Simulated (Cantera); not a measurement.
Premixed flame

A freely propagating, adiabatic, planar premixed flame of CH₄ : C₂H₆ : C₃H₈ : O₂ : N₂ = 1 : 0.041 : 0.74 : 6.49 : 24.4 (molar parts), equivalence ratio 0.90, unburnt at 575 K and 100.0 Torr; unity-Lewis-number transport, grid criteria slope 0.08 and curve 0.16, no radiation.

Cantera simulation using GRI-Mech 3.0 (53 species, 325 reactions); the numbers are that mechanism's predictions, not measurements. GRI-Mech 3.0 was tuned for natural gas; its chemistry of propane as a main component is partial and can be far from experiment. Unity Lewis numbers drop preferential diffusion, which matters most where H2 and H carry the flame. Burning velocities carry a grid error of a few per cent, more on coarse grids.

| z (mm) | T (K) | u (m/s) | x CH₄ | x C₂H₆ | x C₃H₈ | x H₂ | x CH₂O | x H₂O₂ |
|---|---|---|---|---|---|---|---|---|
| -6.62 | 575 | 1.18 | 0.0306 | 0.00126 | 0.0226 | 4.79e-6 | 5.11e-7 | <1e-8 |
| -4.41 | 578 | 1.18 | 0.0305 | 0.00126 | 0.0226 | 6.22e-5 | 6.60e-6 | 3.39e-8 |
| -3.31 | 585 | 1.20 | 0.0304 | 0.00126 | 0.0224 | 0.000234 | 2.45e-5 | 1.25e-7 |
| -2.21 | 626 | 1.28 | 0.0293 | 0.00129 | 0.0213 | 0.00127 | 0.000126 | 6.22e-7 |
| -1.10 | 904 | 1.89 | 0.0222 | 0.00140 | 0.0139 | 0.00836 | 0.000678 | 3.24e-6 |
| -0.552 | 1257 | 2.69 | 0.0127 | 0.000853 | 0.00508 | 0.0173 | 0.00104 | 4.74e-6 |
| 0 | 1629 | 3.56 | 0.00289 | 5.93e-5 | 0.000208 | 0.0207 | 0.000541 | 5.77e-7 |
| 0.552 | 1754 | 3.85 | 0.000178 | 2.24e-7 | 3.56e-7 | 0.0143 | 4.55e-5 | 1.13e-7 |
| 1.10 | 1778 | 3.90 | 6.14e-6 | <1e-8 | <1e-8 | 0.0129 | 1.57e-6 | 1.01e-7 |
| 2.21 | 1806 | 3.96 | 1.15e-8 | <1e-8 | <1e-8 | 0.0138 | <1e-8 | 9.28e-8 |
| 4.41 | 1845 | 4.03 | <1e-8 | <1e-8 | <1e-8 | 0.0139 | <1e-8 | 7.89e-8 |
| 8.83 | 1902 | 4.14 | <1e-8 | <1e-8 | <1e-8 | 0.0129 | <1e-8 | 6.17e-8 |
| 17.7 | 1977 | 4.28 | <1e-8 | <1e-8 | <1e-8 | 0.0112 | <1e-8 | 4.50e-8 |
x: mole fraction of selected species; z is measured from the peak of heat release.

* **laminar burning velocity**: 118 cm/s
* **thermal thickness**: 2.21 mm
* **peak x(H₂)**: 0.0214
* **peak x(CH₂O)**: 0.00104
* **peak x(H₂O₂)**: 4.84e-6
* **grid points**: 143
